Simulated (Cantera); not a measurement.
A perfectly stirred reactor is fed with C2H4 : O2 : N2 = 1 : 3.49 : 13.1 (molar parts), equivalence ratio 0.86, at 500000 Pa; it is adiabatic with a 625 K inlet, and is followed from long to short residence time, starting on the burning branch (τ in s: 0.49, 0.18, 0.065, 0.024, 0.0087, 0.0032, 0.0012, 0.00042, 0.00015, 5.6e-05, 2e-05).

Detailed kinetics in Cantera: GRI-Mech 3.0 (53 species, 325 reactions). GRI-Mech 3.0 was tuned for natural gas; its chemistry of ethylene as a main component is partial and can be far from experiment.

Question: What does this change do: inlet temperature 625 to 300 K?

Answer: 
```
quantity                                                                          before                                   after
------------------------------------------------  --------------------------------------  --------------------------------------
blow-out, bracketed by the residence times tried  burning at 20.0 µs, the shortest tried  burning at 20.0 µs, the shortest tried
x(C2H4) at τ = 0.490 s                                                           3.82e-8                                 9.82e-8
x(O2) at τ = 0.490 s                                                              0.0272                                  0.0265
x(OH) at τ = 0.490 s                                                             0.00529                                 0.00281
x(CH2CO) at τ = 0.490 s                                                          8.02e-9                                 2.03e-8
x(CH3) at τ = 0.490 s                                                            5.88e-9                                 1.15e-8
x(C2H4) at τ = 3.20 ms                                                           4.96e-6                                 1.00e-5
x(O2) at τ = 3.20 ms                                                              0.0306                                  0.0299
x(OH) at τ = 3.20 ms                                                             0.00604                                 0.00390
x(CH2CO) at τ = 3.20 ms                                                          1.26e-6                                 2.97e-6
x(CH3) at τ = 3.20 ms                                                            7.79e-7                                 1.25e-6
```
